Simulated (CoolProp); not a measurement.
The fluid at 298.15 K and 0.174 MPa is throttled through a valve to 0.085 MPa with no heat exchange. The same conditions are run with several fluids, on thermodynamics alone (safety and materials aside).

The numbers come from the reference Helmholtz-energy equation of state of each fluid (R1234ze(E): Thol 2016; C2F6 (R116): Lemmon 2006; propane: Lemmon 2009; R1132(E): Akasaka 2024; R22: Kamei 1995) in CoolProp.

```
fluid        temperature change (K)  final density (kg/m³)
-----------  ----------------------  ---------------------
R1234ze(E)                     -1.8                   4.02
C2F6 (R116)                    -0.7                   4.79
propane                        -1.5                   1.54
R1132(E)                       -1.4                   2.23
R22                            -2.0                   3.02
```
